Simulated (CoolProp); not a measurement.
The fluid at 541.44 K and 0.214 MPa (stagnation) flows isentropically through a choked orifice. The same conditions are run with several fluids, on thermodynamics alone (safety and materials aside).

The numbers come from the reference Helmholtz-energy equation of state of each fluid (decamethyltetrasiloxane (MD2M): Thol 2017; n-nonane: Lemmon 2006; propylene: Lemmon 2013; diethyl ether: Thol 2014; isohexane: Lemmon 2006) in CoolProp.

| fluid | throat to inlet pressure ratio | mass flux (kg/(m² s)) | throat temperature (K) |
|---|---|---|---|
| decamethyltetrasiloxane (MD2M) | 0.616 | 1110 | 537.1 |
| n-nonane | 0.607 | 708 | 534.2 |
| propylene | 0.586 | 411 | 517.6 |
| diethyl ether | 0.596 | 538 | 527.9 |
| isohexane | 0.600 | 578 | 531.3 |
